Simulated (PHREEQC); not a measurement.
PHREEQC input (Pitzer model, pitzer.dat):

```
SOLUTION 1
  temp 15
  units mol/kgw
  pH 7 charge
  Br 4
  Li 4
  Cl 0.48
  Sr 0.24
  Si 0.00035
END
```

Output (species under 1e-12 mol/kgw left out):

```
Initial solution 1.

-----------------------------Solution composition------------------------------

	Elements           Molality       Moles

	Br                4.000e+00   4.000e+00
	Cl                4.800e-01   4.800e-01
	Li                4.000e+00   4.000e+00
	Si                3.500e-04   3.500e-04
	Sr                2.400e-01   2.400e-01

----------------------------Description of solution----------------------------

                                       pH  =   5.489      Charge balance
                                       pe  =   4.000
    Specific Conductance (µS/cm,  15°C)  = 149658
                        Density (g/cm³)  =   1.24822
                               Volume (L)  =   1.10995
                        Activity of water  =   0.771
                 Ionic strength (mol/kgw)  =   4.720e+00
                       Mass of water (kg)  =   1.000e+00
                 Total alkalinity (eq/kg)  =   1.194e-16
                       Temperature (°C)  =  15.00
                  Electrical balance (eq)  =   2.201e-13
 Percent error, 100*(Cat-|An|)/(Cat+|An|)  =   0.00
                               Iterations  =  13
                         Gamma iterations  =   7
                      Osmotic coefficient  =   1.65648
                         Density of water  =   0.99910
                                  Total H  = 1.110138e+02
                                  Total O  = 5.550762e+01

----------------------------Distribution of species----------------------------

                                                    MacInnes  MacInnes
                                MacInnes       Log       Log       Log    mole V
   Species          Molality    Activity  Molality  Activity     Gamma  cm³/mol

   H+              3.418e-07   3.244e-06    -6.466    -5.489     0.977      0.00
   OH-             1.490e-08   1.078e-09    -7.827    -8.967    -1.141      2.36
   H2O             5.551e+01   7.709e-01     1.744    -0.113     0.000     18.03
Br            4.000e+00
   Br-             4.000e+00   2.844e+00     0.602     0.454    -0.148     25.46
Cl            4.800e-01
   Cl-             4.800e-01   2.744e-01    -0.319    -0.562    -0.243     19.54
Li            4.000e+00
   Li+             4.000e+00   2.727e+01     0.602     1.436     0.834      0.21
Si            3.500e-04
   H4SiO4          3.497e-04   1.057e-03    -3.456    -2.976     0.480     53.05
   H3SiO4-         3.269e-07   3.314e-08    -6.486    -7.480    -0.994     29.49
Sr            2.400e-01
   Sr+2            2.400e-01   1.279e+00    -0.620     0.107     0.727    -12.61

------------------------------Saturation indices-------------------------------

  Phase               SI** log IAP   log K(288 K,   1 atm)

  Chalcedony        0.92     -2.75   -3.67  SiO2
  H2O(g)           -1.88     -0.11    1.77  H2O
  Quartz            1.38     -2.75   -4.13  SiO2
  SiO2(a)           0.00     -2.75   -2.75  SiO2

**For a gas, SI = log10(fugacity). Fugacity = pressure * phi / 1 atm.
  For ideal gases, phi = 1.
```

Precipitation was switched off in this run. Complexes and solids missing from the database can't appear. In brines, pH and single-ion activities rest on the MacInnes convention. Rows of some solids may be left out of the saturation table. The pe isn't typed and stays at its default of 4, so the indices of metals, sulfur and redox gases mean little. Solids whose constants lack an enthalpy keep their 25 °C log K in the table.
